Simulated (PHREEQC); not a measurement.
0.67 mol of Quartz (SiO2) reacts with 1 kg of water at 80 °C by the database's rate law, with 11 m² per mol, salt factor 1. Oxygen is held at 0.21 atm. CO2 is held at log p = -1.5 (atm). Precipitation was switched off in this run.

Model: ion-association model, phreeqc.dat, run in PHREEQC.

| time (s) | pH | dissolved Si (mol/kgw) | SI of Quartz |
|---|---|---|---|
| 625000 | 4.87 | 2.60e-5 | -1.29 |
| 1250000 | 4.87 | 5.07e-5 | -1.00 |
| 1880000 | 4.87 | 7.41e-5 | -0.83 |
| 3120000 | 4.87 | 0.000117 | -0.63 |
| 3750000 | 4.87 | 0.000137 | -0.57 |
| 4380000 | 4.87 | 0.000156 | -0.51 |
| 5620000 | 4.87 | 0.000191 | -0.42 |
| 6250000 | 4.87 | 0.000207 | -0.39 |
| 6880000 | 4.87 | 0.000223 | -0.36 |
| 7500000 | 4.87 | 0.000237 | -0.33 |
| 8120000 | 4.87 | 0.000251 | -0.30 |
| 9380000 | 4.87 | 0.000277 | -0.26 |
| 1.00e7 | 4.87 | 0.000288 | -0.24 |

At this temperature some constants are extrapolated from 25 °C, and those without enthalpy data are left unchanged.
